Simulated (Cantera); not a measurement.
## Ignition delay

Mixture: 7.69 % C2H4, 16.5 % O2, 75.8 % N2, equivalence ratio 1.4, at 750 Torr, adiabatic and at constant pressure. Ignition delay is the time to a rise of 400 K.

Computed with Cantera and GRI-Mech 3.0 (53 species, 325 reactions). GRI-Mech 3.0 was tuned for natural gas; its chemistry of ethylene as a main component is partial and can be far from experiment. Where the delays flatten at high temperature, the 400 K rule measures the pace of heat release, not the induction time.

```csv
T0 (K),delay (ms)
1150,2.00
1250,0.203
1350,0.0745
1450,0.0415
1550,0.0271
1650,0.0192
1750,0.0144
1850,0.0112
1950,0.00889
2050,0.00720
```

```json
{
 "apparent activation energy between 1850 and 2050 K": "69 kJ/mol"
}
```
